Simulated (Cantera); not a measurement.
Cantera with NASA thermochemical tables; ideal gases at 1 bar, condensed phases pure. Values are per mole of reaction as written; species without (g) are pure solids or liquids, kept so even where they would boil at 1 bar.

Q: Between 300 and 698 K, where is each reaction favourable under standard conditions?
- 2 N(g) + HgO → N₂O(g) + Hg

A: 
- 2 N(g) + HgO → N₂O(g) + Hg: ΔG° is -749 kJ at 300 K and -713 kJ at 698 K; it stays negative (K > 1). ΔH° is -781 kJ and ΔS° -98 J/K at 698 K.
